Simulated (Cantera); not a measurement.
Input (Python, Cantera) and output of one run.

```python
import numpy as np
import cantera as ct

gas_names = """
    AL ALH ALO ALOH ALO2 ALO2H AL2 AL2O AL2O2 H HALO HO2 H2 H2O H2O2 O OH O2 O3
""".split()
cond_names = """
    AL(cr) AL(L) AL2O3(a) AL2O3(L) H2O(s) H2O(L)
""".split()


def load(file, names, dense=False):
    # The tables refer to 1 bar. Condensed volumes are neglected.
    table = {s.name: s for s in ct.Species.list_from_file(file)}
    out = []
    for n in names:
        d = dict(table[n].input_data)
        d["thermo"] = dict(d["thermo"], **{"reference-pressure": 1e5})
        if dense:
            d["equation-of-state"] = {"model": "constant-volume", "density": "1e6 g/cm^3"}
        out.append(ct.Species.from_dict(d))
    return out


gas = ct.Solution(thermo="ideal-gas", species=load("nasa_gas.yaml", gas_names))
cond = {s.name: ct.Solution(thermo="fixed-stoichiometry", species=[s], name=s.name)
        for s in load("nasa_condensed.yaml", cond_names, dense=True)}
atoms = {
    'Al2O3': {'AL': 2, 'O': 3},
    'H2': {'H': 2},
}
top_T = {}  # K; cautious upper limits of use, not melting points


def equilibrate(T, P, feed):
    n = {}
    for name, mol in feed.items():
        for a, k in atoms[name].items():
            n[a] = n.get(a, 0.0) + k * mol
    gas.TPX = T, P, n
    mass = sum(n.values()) * gas.mean_molecular_weight
    gas.equilibrate("TP")
    valid = [c for c in cond.values() if c.min_temp <= T <= top_T.get(c.name, c.max_temp)]
    mix = ct.Mixture([(gas, mass / gas.mean_molecular_weight)] + [(c, 0.0) for c in valid])
    mix.T, mix.P = T, P
    mix.equilibrate("TP", solver="vcs", rtol=1e-11, max_steps=5000)
    return mix


results = []
feed = {'Al2O3': 1, 'H2': 0.046}  # mol
for P in [1, 4.6, 22, 100, 460, 2200, 10000, 46000, 220000, 1000000]:
    for T in [1925, 2025, 2125, 2225, 2325, 2425, 2525, 2625, 2725, 2825, 2925]:
        mix = equilibrate(T, P, feed)
        results.append((T, P, feed, dict(zip(mix.species_names, mix.species_moles))))

for T, P, feed, n in results:
    print(f"{T:7g} {P:10.4g}  " + (" + ".join(c for c in cond_names if n.get(c, 0) > 1e-12) or "gas only"))
```

Output:

```
   1925          1  AL2O3(a)
   2025          1  AL2O3(a)
   2125          1  AL2O3(a)
   2225          1  AL2O3(a)
   2325          1  AL2O3(a)
   2425          1  AL2O3(L)
   2525          1  gas only
   2625          1  gas only
   2725          1  gas only
   2825          1  gas only
   2925          1  gas only
   1925        4.6  AL2O3(a)
   2025        4.6  AL2O3(a)
   2125        4.6  AL2O3(a)
   2225        4.6  AL2O3(a)
   2325        4.6  AL2O3(a)
   2425        4.6  AL2O3(L)
   2525        4.6  AL2O3(L)
   2625        4.6  gas only
   2725        4.6  gas only
   2825        4.6  gas only
   2925        4.6  gas only
   1925         22  AL2O3(a)
   2025         22  AL2O3(a)
   2125         22  AL2O3(a)
   2225         22  AL2O3(a)
   2325         22  AL2O3(a)
   2425         22  AL2O3(L)
   2525         22  AL2O3(L)
   2625         22  AL2O3(L)
   2725         22  gas only
   2825         22  gas only
   2925         22  gas only
   1925        100  AL2O3(a)
   2025        100  AL2O3(a)
   2125        100  AL2O3(a)
   2225        100  AL2O3(a)
   2325        100  AL2O3(a)
   2425        100  AL2O3(L)
   2525        100  AL2O3(L)
   2625        100  AL2O3(L)
   2725        100  AL2O3(L)
   2825        100  AL2O3(L)
   2925        100  gas only
   1925        460  AL2O3(a)
   2025        460  AL2O3(a)
   2125        460  AL2O3(a)
   2225        460  AL2O3(a)
   2325        460  AL2O3(a)
   2425        460  AL2O3(L)
   2525        460  AL2O3(L)
   2625        460  AL2O3(L)
   2725        460  AL2O3(L)
   2825        460  AL2O3(L)
   2925        460  AL2O3(L)
   1925       2200  AL2O3(a)
   2025       2200  AL2O3(a)
   2125       2200  AL2O3(a)
   2225       2200  AL2O3(a)
   2325       2200  AL2O3(a)
   2425       2200  AL2O3(L)
   2525       2200  AL2O3(L)
   2625       2200  AL2O3(L)
   2725       2200  AL2O3(L)
   2825       2200  AL2O3(L)
   2925       2200  AL2O3(L)
   1925      1e+04  AL2O3(a)
   2025      1e+04  AL2O3(a)
   2125      1e+04  AL2O3(a)
   2225      1e+04  AL2O3(a)
   2325      1e+04  AL2O3(a)
   2425      1e+04  AL2O3(L)
   2525      1e+04  AL2O3(L)
   2625      1e+04  AL2O3(L)
   2725      1e+04  AL2O3(L)
   2825      1e+04  AL2O3(L)
   2925      1e+04  AL2O3(L)
   1925    4.6e+04  AL2O3(a)
   2025    4.6e+04  AL2O3(a)
   2125    4.6e+04  AL2O3(a)
   2225    4.6e+04  AL2O3(a)
   2325    4.6e+04  AL2O3(a)
   2425    4.6e+04  AL2O3(L)
   2525    4.6e+04  AL2O3(L)
   2625    4.6e+04  AL2O3(L)
   2725    4.6e+04  AL2O3(L)
   2825    4.6e+04  AL2O3(L)
   2925    4.6e+04  AL2O3(L)
   1925    2.2e+05  AL2O3(a)
   2025    2.2e+05  AL2O3(a)
   2125    2.2e+05  AL2O3(a)
   2225    2.2e+05  AL2O3(a)
   2325    2.2e+05  AL2O3(a)
   2425    2.2e+05  AL2O3(L)
   2525    2.2e+05  AL2O3(L)
   2625    2.2e+05  AL2O3(L)
   2725    2.2e+05  AL2O3(L)
   2825    2.2e+05  AL2O3(L)
   2925    2.2e+05  AL2O3(L)
   1925      1e+06  AL2O3(a)
   2025      1e+06  AL2O3(a)
   2125      1e+06  AL2O3(a)
   2225      1e+06  AL2O3(a)
   2325      1e+06  AL2O3(a)
   2425      1e+06  AL2O3(L)
   2525      1e+06  AL2O3(L)
   2625      1e+06  AL2O3(L)
   2725      1e+06  AL2O3(L)
   2825      1e+06  AL2O3(L)
   2925      1e+06  AL2O3(L)
```

Cantera equilibrium calculation (NASA polynomials, part measured and part estimated; ideal gas, pure solids and liquids).
